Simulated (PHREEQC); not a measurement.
PHREEQC input (ion-association model, wateq4f.dat):

```
SOLUTION 1
  temp 25
  units mmol/kgw
  pH 7 charge
  S(6) 60.26
  Al 40
  Cl 0.188
  Ca 0.094
END
```

Output:

```
Initial solution 1.

-----------------------------Solution composition------------------------------

	Elements           Molality       Moles

	Al                4.000e-02   4.000e-02
	Ca                9.400e-05   9.400e-05
	Cl                1.880e-04   1.880e-04
	S(6)              6.026e-02   6.026e-02

----------------------------Description of solution----------------------------

                                       pH  =   3.544      Charge balance
                                       pe  =   4.000
                        Activity of water  =   0.999
                 Ionic strength (mol/kgw)  =   7.629e-02
                       Mass of water (kg)  =   1.000e+00
                 Total alkalinity (eq/kg)  =  -5.200e-04
                       Temperature (°C)  =  25.00
                  Electrical balance (eq)  =  -5.572e-15
 Percent error, 100*(Cat-|An|)/(Cat+|An|)  =  -0.00
                               Iterations  =  13
                                  Total H  = 1.110131e+02
                                  Total O  = 5.574734e+01

----------------------------Distribution of species----------------------------

                                               Log       Log       Log    mole V
   Species          Molality    Activity  Molality  Activity     Gamma  cm³/mol

   H+              3.418e-04   2.859e-04    -3.466    -3.544    -0.078      0.00
   OH-             4.475e-11   3.498e-11   -10.349   -10.456    -0.107     (0)
   H2O             5.551e+01   9.990e-01     1.744    -0.000     0.000     18.07
Al            4.000e-02
   AlSO4+          2.844e-02   2.259e-02    -1.546    -1.646    -0.100     (0)
   Al(SO4)2-       6.659e-03   5.289e-03    -2.177    -2.277    -0.100     (0)
   Al+3            4.814e-03   9.651e-04    -2.318    -3.015    -0.698     (0)
   AlOH+2          8.003e-05   3.350e-05    -4.097    -4.475    -0.378     (0)
   AlHSO4+2        1.422e-06   5.727e-07    -5.847    -6.242    -0.395     (0)
   Al(OH)2+        1.141e-06   9.175e-07    -5.943    -6.037    -0.095     (0)
   Al(OH)3         4.642e-10   4.724e-10    -9.333    -9.326     0.008     (0)
   Al(OH)4-        3.918e-12   3.112e-12   -11.407   -11.507    -0.100     (0)
Ca            9.400e-05
   Ca+2            5.827e-05   2.457e-05    -4.235    -4.610    -0.375     (0)
   CaSO4           3.566e-05   3.629e-05    -4.448    -4.440     0.008     (0)
   CaHSO4+         7.628e-08   6.078e-08    -7.118    -7.216    -0.099     (0)
   CaOH+           1.758e-14   1.425e-14   -13.755   -13.846    -0.091     (0)
Cl            1.880e-04
   Cl-             1.880e-04   1.474e-04    -3.726    -3.832    -0.106     (0)
H(0)          1.137e-18
   H2              5.685e-19   5.786e-19   -18.245   -18.238     0.008     (0)
O(0)          0.000e+00
   O2              0.000e+00   0.000e+00   -55.913   -55.906     0.008     (0)
S(6)          6.026e-02
   AlSO4+          2.844e-02   2.259e-02    -1.546    -1.646    -0.100     (0)
   SO4-2           1.820e-02   7.403e-03    -1.740    -2.131    -0.391     (0)
   Al(SO4)2-       6.659e-03   5.289e-03    -2.177    -2.277    -0.100     (0)
   HSO4-           2.591e-04   2.058e-04    -3.587    -3.687    -0.100     (0)
   CaSO4           3.566e-05   3.629e-05    -4.448    -4.440     0.008     (0)
   AlHSO4+2        1.422e-06   5.727e-07    -5.847    -6.242    -0.395     (0)
   CaHSO4+         7.628e-08   6.078e-08    -7.118    -7.216    -0.099     (0)

------------------------------Saturation indices-------------------------------

  Phase               SI** log IAP   log K(298 K,   1 atm)

  Al(OH)3(a)       -3.19      7.61   10.80  Al(OH)3
  Basaluminite     -1.46     21.24   22.70  Al4(OH)10SO4
  Boehmite         -0.97      7.62    8.58  AlOOH
  Diaspore          0.74      7.62    6.88  AlOOH
  Gibbsite         -0.50      7.61    8.11  Al(OH)3
  Gypsum           -2.16     -6.74   -4.58  CaSO4:2H2O
  H2(g)           -15.09    -18.24   -3.15  H2
  H2O(g)           -1.51     -0.00    1.51  H2O
  Jurbanite         1.63     -1.60   -3.23  AlOHSO4
  O2(g)           -53.01    -55.91   -2.89  O2
  Portlandite     -20.32      2.48   22.80  Ca(OH)2

**For a gas, SI = log10(fugacity). Fugacity = pressure * phi / 1 atm.
  For ideal gases, phi = 1.
```

No solid was allowed to form. Species that the database lacks are ignored. Rows of some solids may be left out of the saturation table. The pe isn't typed and stays at its default of 4, so the indices of metals, sulfur and redox gases mean little.
